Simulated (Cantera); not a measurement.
A closed system holds: 1 mol CHF₃, 2.3 mol F₂, 0.18 mol H₂, equilibrated at 1125 °C and 1.00 bar.

Cantera equilibrium calculation (NASA polynomials, part measured and part estimated; ideal gas, pure solids and liquids). Candidate condensed phases: C, C₆H₆, C₇H₈, C₈H₁₈; 95 gas species. Gases not in the tables: C₂F₆ and larger saturated fluorocarbons. Equilibrium is a limit: real reactors are often held back by kinetics, nucleation or transport.

Base state: F 0.400, HF 0.313, CF₄ 0.230, F₂ 0.0572 (mole fractions); condensed: gas only.

**Question.** What changes in the equilibrium state with this change: temperature from 1125 °C to 727 °C?

**Answer.** 
| species | before | after |
|---|---|---|
| HF | 0.313 | 0.381 |
| F₂ | 0.0572 | 0.287 |
| CF₄ | 0.230 | 0.280 |
| F | 0.400 | 0.0526 |

**Question.** What changes in the equilibrium state with this change: F₂ from 2.3 to 0.045 mol?

**Answer.** 
| species | before | after |
|---|---|---|
| HF | 0.313 | 0.759 |
| CF₄ | 0.230 | 0.241 |
| CHF₃ | <1e-9 | 1.28e-5 |
| F | 0.400 | 2.17e-7 |
| F₂ | 0.0572 | <1e-9 |
| C(graphite), mol | 0 | 0.567 |
